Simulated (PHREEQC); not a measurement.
Part of a PHREEQC output (ion-association model, phreeqc.dat) (species under 1e-09 mol/kgw left out):

```
Initial solution 1.

-----------------------------Solution composition------------------------------

	Elements           Molality       Moles

	F                 8.450e-03   8.450e-03
	Na                3.500e-04   3.500e-04
	Si                5.900e-06   5.900e-06

----------------------------Description of solution----------------------------

                                       pH  =   2.903      Charge balance
                                       pe  =   4.000
    Specific Conductance (µS/cm,  69°C)  = 1184
                        Density (g/cm³)  =   0.97841
                               Volume (L)  =   1.02224
                        Activity of water  =   1.000
                 Ionic strength (mol/kgw)  =   1.663e-03
                       Mass of water (kg)  =   1.000e+00
                 Total alkalinity (eq/kg)  =  -8.100e-03
                       Temperature (°C)  =  69.00
                  Electrical balance (eq)  =  -5.547e-16
 Percent error, 100*(Cat-|An|)/(Cat+|An|)  =  -0.00
                               Iterations  =  15
                                  Total H  = 1.110205e+02
                                  Total O  = 5.550623e+01

----------------------------Distribution of species----------------------------

                                               Log       Log       Log    mole V
   Species          Molality    Activity  Molality  Activity     Gamma  cm³/mol

   H+              1.310e-03   1.250e-03    -2.883    -2.903    -0.020      0.00
   H2O             5.551e+01   9.998e-01     1.744    -0.000     0.000     18.42
F             8.450e-03
   HF              6.728e-03   6.731e-03    -2.172    -2.172     0.000     13.72
   F-              1.605e-03   1.527e-03    -2.795    -2.816    -0.022     -2.13
   HF2-            4.730e-05   4.501e-05    -4.325    -4.347    -0.022     22.51
   SiF6-2          3.692e-06   3.035e-06    -5.433    -5.518    -0.085     42.60
   NaF             2.924e-07   2.925e-07    -6.534    -6.534     0.000      8.29
Na            3.500e-04
   Na+             3.497e-04   3.329e-04    -3.456    -3.478    -0.021     -0.09
   NaF             2.924e-07   2.925e-07    -6.534    -6.534     0.000      8.29
Si            5.900e-06
   SiF6-2          3.692e-06   3.035e-06    -5.433    -5.518    -0.085     42.60
   H4SiO4          2.208e-06   2.209e-06    -5.656    -5.656     0.000     49.73

------------------------------Saturation indices-------------------------------

  Phase               SI** log IAP   log K(342 K,   1 atm)

  Chalcedony       -2.55     -5.66   -3.11  SiO2
  H2(g)           -13.99    -17.12   -3.14  H2
  H2O(g)           -0.53     -0.00    0.53  H2O
  O2(g)           -42.68    -45.76   -3.09  O2
  Quartz           -2.24     -5.66   -3.42  SiO2
  SiO2(a)          -3.26     -5.66   -2.40  SiO2

**For a gas, SI = log10(fugacity). Fugacity = pressure * phi / 1 atm.
  For ideal gases, phi = 1.
```

### Question
What share of the Si does its main species hold, and what mean charge does dissolved Si carry?

### Answer
SiF6-2 holds 63 % of the Si; over all its species the charge per Si is -1.25.

No solid was allowed to form. At this temperature some constants are extrapolated from 25 °C, and those without enthalpy data are left unchanged. SiF6-2 is the database's only silicon fluoride. Rows of some solids may be left out of the saturation table. The pe isn't typed and stays at its default of 4, so the indices of metals, sulfur and redox gases mean little. Solids whose constants lack an enthalpy keep their 25 °C log K in the table.
